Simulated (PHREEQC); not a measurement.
PHREEQC input (ion-association model, phreeqc.dat):

```
SOLUTION 1
  temp 25
  units mol/kgw
  pH 7 charge
  P 0.055
  K 0.014
END
```

Output (species under 1e-10 mol/kgw left out):

```
Initial solution 1.

-----------------------------Solution composition------------------------------

	Elements           Molality       Moles

	K                 1.400e-02   1.400e-02
	P                 5.500e-02   5.500e-02

----------------------------Description of solution----------------------------

                                       pH  =   2.019      Charge balance
                                       pe  =   4.000
    Specific Conductance (µS/cm,  25°C)  = 5060
                        Density (g/cm³)  =   1.00057
                               Volume (L)  =   1.00535
                        Activity of water  =   0.999
                 Ionic strength (mol/kgw)  =   2.486e-02
                       Mass of water (kg)  =   1.000e+00
                 Total alkalinity (eq/kg)  =  -4.100e-02
                       Temperature (°C)  =  25.00
                  Electrical balance (eq)  =  -1.496e-13
 Percent error, 100*(Cat-|An|)/(Cat+|An|)  =  -0.00
                               Iterations  =  11
                                  Total H  = 1.111634e+02
                                  Total O  = 5.572622e+01

----------------------------Distribution of species----------------------------

                                               Log       Log       Log    mole V
   Species          Molality    Activity  Molality  Activity     Gamma  cm³/mol

   H+              1.086e-02   9.572e-03    -1.964    -2.019    -0.055      0.00
   H2O             5.551e+01   9.986e-01     1.744    -0.001     0.000     18.07
K             1.400e-02
   K+              1.400e-02   1.198e-02    -1.854    -1.922    -0.068      9.12
   KHPO4-          3.766e-09   3.259e-09    -8.424    -8.487    -0.063     38.26
P             5.500e-02
   H3PO4           3.014e-02   3.031e-02    -1.521    -1.518     0.002     47.41
   H2PO4-          2.486e-02   2.151e-02    -1.605    -1.667    -0.063     33.35
   HPO4-2          2.513e-07   1.395e-07    -6.600    -6.855    -0.255      7.19
   KHPO4-          3.766e-09   3.259e-09    -8.424    -8.487    -0.063     38.26

------------------------------Saturation indices-------------------------------

  Phase               SI** log IAP   log K(298 K,   1 atm)

  H2(g)           -12.09    -15.19   -3.10  H2
  H2O(g)           -1.50     -0.00    1.50  H2O
  O2(g)           -59.11    -62.01   -2.89  O2

**For a gas, SI = log10(fugacity). Fugacity = pressure * phi / 1 atm.
  For ideal gases, phi = 1.
```

Precipitation was switched off in this run. Species that the database lacks are ignored. Rows of some solids may be left out of the saturation table. The pe isn't typed and stays at its default of 4, so the indices of metals, sulfur and redox gases mean little.
